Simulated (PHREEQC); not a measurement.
HCl is added in steps, without added water, to 1 kg of water holding 0.0014 mol/kgw H2SO4, 3.8e-05 mol/kgw ZnSO4 and 0.0015 mol/kgw Fe2(SO4)3, at 85 °C. O2 is buffered at 0.21 atm. No CO2 enters from the air. Solids allowed: Goethite, Zn(OH)2(e). Others were left out.

Base run: PHREEQC, ion-association model, phreeqc.dat. Each further column changes one thing. The table gives ZnCl+ (mol/kgw).

```tsv
HCl added (mol)	base	0.0001 mol/kgw LiF added	H2SO4 from 0.0014 to 0.007 mol/kgw	ZnSO4 from 3.8e-05 to 3.42e-05 mol/kgw	no solid may form
0	0	0	0	0	0
0.001833	8.49e-7	8.48e-7	7.46e-7	7.64e-7	7.88e-7
0.004583	2.05e-6	2.05e-6	1.81e-6	1.84e-6	1.96e-6
0.006417	2.79e-6	2.79e-6	2.48e-6	2.51e-6	2.70e-6
0.009167	3.82e-6	3.82e-6	3.43e-6	3.44e-6	3.72e-6
0.011	4.45e-6	4.45e-6	4.02e-6	[?]	4.35e-6
0.01283	5.04e-6	5.04e-6	4.58e-6	4.54e-6	4.94e-6
0.01558	5.86e-6	5.86e-6	5.37e-6	5.27e-6	5.74e-6
0.01742	6.37e-6	6.36e-6	5.86e-6	5.73e-6	6.24e-6
0.02017	7.07e-6	7.07e-6	6.55e-6	6.36e-6	6.93e-6
0.022	7.51e-6	7.51e-6	6.99e-6	[?]	[?]
```

**Question.** Complete the blanks.

**Answer.** 
- 0.011, ZnSO4 from 3.8e-05 to 3.42e-05 mol/kgw: 4.01e-6
- 0.022, ZnSO4 from 3.8e-05 to 3.42e-05 mol/kgw: 6.76e-6
- 0.022, no solid may form: 7.36e-6

At this temperature some constants are extrapolated from 25 °C, and those without enthalpy data are left unchanged. Fluoro complexes past AlF4- and FeF3 are missing from the database. In at least one series the solution becomes supersaturated in solids that the run did not let form, among them Goethite.
